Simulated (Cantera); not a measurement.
Feed: 1 mol Si, 7.2 mol HBr, 0.66 mol N₂, held at 1177 °C and 10.0 mbar.

These are equilibrium values from Cantera (NASA tables, ideal gas, pure condensed phases), not measurements of a reactor. Candidate condensed phases: Br₂, Si, Si₃N₄; 28 gas species. The tables' values for SiBr₃ are old estimates; treat these amounts as uncertain. Kinetics and transport are ignored.

Base state: HBr 0.600, H₂ 0.167, SiBr₂ 0.0955, N₂ 0.0857, SiBr₄ 0.0240, Br 0.0169, SiBr₃ 0.0101, SiHBr₃ 0.000359 (mole fractions); condensed: gas only.

What changes in the equilibrium state with this change: temperature from 1177 °C to 825 °C?


```tsv
species	before	after
HBr	0.600	0.623
H₂	0.167	0.206
SiBr₄	0.0240	0.102
SiBr₂	0.0955	0.000308
Br	0.0169	0.000271
SiBr₃	0.0101	0.000504
N₂	0.0857	0.0678
H	3.87e-5	1.12e-7
Br₂	5.57e-5	2.72e-6
SiHBr₃	0.000359	0.000290
Si₃N₄(s), mol	0	0.0940
```
N₂ is the only nitrogen source here; it is nearly inert below about 1500 K, so the nitride shown seldom forms there in practice.
